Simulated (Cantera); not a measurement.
Input: 1 mol Si, 0.011 mol CO2, 750 mol N2, held at 1423.15 K and 1.00 Torr.

Equilibrium computed with Cantera from the NASA thermochemical tables; the gas is ideal and each condensed phase is pure. Candidate condensed phases: C, Si, SiC, SiO2, Si2N2O, Si3N4; 34 gas species. N2 is the only nitrogen source here; it is nearly inert below about 1500 K, so the nitride shown seldom forms there in practice. Kinetics and transport are ignored.

Base state: N2 1.000, CO 1.47e-5, SiO 1.47e-5 (mole fractions); condensed: Si3N4(s).

Question: What changes in the equilibrium state with this change: pressure from 1.00 Torr to 75.0 Torr?

Answer: 
| species | before | after |
|---|---|---|
| N2 | 1.000 | 1.000 |
| CO | 1.47e-5 | 1.47e-5 |
| SiO | 1.47e-5 | 5.52e-8 |
| Si3N4(s), mol | 0.330 | 0.326 |
| Si2N2O(s), mol | 0 | 0.0110 |
Mutual solubility and eutectic melting of coexisting phases are not modelled.

Question: What changes in the equilibrium state with this change: Si replaced by SiC?

Answer: 
```csv
species,before,after
N2,1.000,1.000
CO,1.47e-5,2.74e-5
SiO,1.47e-5,1.89e-6
"Si3N4(s), mol",0.330,0.00271
"SiC(s), mol",0,0.990
```
Mutual solubility and eutectic melting of coexisting phases are not modelled.

Question: What changes in the equilibrium state with this change: CO2 from 0.011 to 2.7 mol?

Answer: 
```tsv
species	before	after
N2	1.000	0.996
CO	1.47e-5	0.00266
CO2	<1e-9	0.000930
SiO	1.47e-5	1.55e-7
Si3N4(s), mol	0.330	0
SiO2(β-quartz), mol	0	1.000
```
The tables hold silica as quartz up to 1696 K and as liquid above; real silica turns to tridymite and cristobalite and melts near 1996 K.
